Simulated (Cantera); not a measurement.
Adiabatic ignition

An adiabatic, constant-pressure homogeneous reactor starts with 6.54 % C2H4, 19.6 % O2, 73.9 % N2, equivalence ratio 1.0, at 1175 K and 0.400 bar.

Detailed kinetics in Cantera: GRI-Mech 3.0 (53 species, 325 reactions). GRI-Mech 3.0 was tuned for natural gas; its chemistry of ethylene as a main component is partial and can be far from experiment.

```json
[
 {"t (s)": "3.00e-6", "T (K)": "1175", "x C2H4": "0.0654", "x O2": "0.196", "x NO2": "<1e-12", "x HCN": "<1e-12", "x C2H6": "<1e-12", "x C2H": "<1e-12"},
 {"t (s)": "1.33e-5", "T (K)": "1175", "x C2H4": "0.0654", "x O2": "0.196", "x NO2": "<1e-12", "x HCN": "<1e-12", "x C2H6": "<1e-12", "x C2H": "<1e-12"},
 {"t (s)": "5.91e-5", "T (K)": "1175", "x C2H4": "0.0654", "x O2": "0.196", "x NO2": "<1e-12", "x HCN": "<1e-12", "x C2H6": "<1e-12", "x C2H": "<1e-12"},
 {"t (s)": "0.000262", "T (K)": "1175", "x C2H4": "0.0654", "x O2": "0.196", "x NO2": "<1e-12", "x HCN": "<1e-12", "x C2H6": "<1e-12", "x C2H": "<1e-12"},
 {"t (s)": "0.00116", "T (K)": "2395", "x C2H4": "<1e-12", "x O2": "0.0325", "x NO2": "1.68e-8", "x HCN": "1.48e-11", "x C2H6": "<1e-12", "x C2H": "<1e-12"},
 {"t (s)": "0.00516", "T (K)": "2643", "x C2H4": "<1e-12", "x O2": "0.0251", "x NO2": "7.14e-7", "x HCN": "2.78e-10", "x C2H6": "<1e-12", "x C2H": "<1e-12"},
 {"t (s)": "0.0229", "T (K)": "2638", "x C2H4": "<1e-12", "x O2": "0.0232", "x NO2": "1.46e-6", "x HCN": "4.76e-10", "x C2H6": "<1e-12", "x C2H": "<1e-12"},
 {"t (s)": "0.102", "T (K)": "2638", "x C2H4": "<1e-12", "x O2": "0.0231", "x NO2": "1.48e-6", "x HCN": "4.81e-10", "x C2H6": "<1e-12", "x C2H": "<1e-12"},
 {"t (s)": "0.451", "T (K)": "2638", "x C2H4": "<1e-12", "x O2": "0.0231", "x NO2": "1.48e-6", "x HCN": "4.81e-10", "x C2H6": "<1e-12", "x C2H": "<1e-12"},
 {"t (s)": "2.00", "T (K)": "2638", "x C2H4": "<1e-12", "x O2": "0.0231", "x NO2": "1.48e-6", "x HCN": "4.81e-10", "x C2H6": "<1e-12", "x C2H": "<1e-12"}
]
```
x: mole fraction; the columns are a selection and need not sum to one.

```yaml
time_of_steepest_temperature_rise: 0.751 ms
temperature at 2.00 s: 2638 K
equilibrium_temperature: 2638 K
x(C2H4) at 2.00 s: <1e-12 (gas-phase equilibrium <1e-12)
x(O2) at 2.00 s: 0.0231 (gas-phase equilibrium 0.0231)
x(NO2) at 2.00 s: 1.48e-6 (gas-phase equilibrium 1.48e-6)
```
